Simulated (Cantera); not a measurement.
Cantera with NASA thermochemical tables; ideal gases at 1 bar, condensed phases pure. Values are per mole of reaction as written; species without (g) are pure solids or liquids, kept so even where they would boil at 1 bar.

2 Ti2O3 + C2H5OH(g) + H2(g) → Ti4O7 + 2 CH4(g)

| T (K) | ΔH° (kJ) | ΔS° (J/K) | ΔG° (kJ) | log10 K |
|---|---|---|---|---|
| 2225 | -281.1 | -18.5 | -239.9 | 5.63 |
| 2375 | -274.2 | -15.5 | -237.3 | 5.22 |
| 2525 | ___ | ___ | ___ | ___ |
| 2675 | ___ | ___ | ___ | ___ |
| 2825 | -252.4 | -7.1 | -232.3 | 4.29 |
| 2975 | ___ | ___ | ___ | ___ |

### Question
Complete the blanks.

### Answer

- 2525, ΔH° (kJ): -267.1
- 2525, ΔS° (J/K): -12.6
- 2525, ΔG° (kJ): -235.2
- 2525, log10 K: 4.87
- 2675, ΔH° (kJ): -259.9
- 2675, ΔS° (J/K): -9.8
- 2675, ΔG° (kJ): -233.6
- 2675, log10 K: 4.56
- 2975, ΔH° (kJ): -244.8
- 2975, ΔS° (J/K): -4.5
- 2975, ΔG° (kJ): -231.4
- 2975, log10 K: 4.06
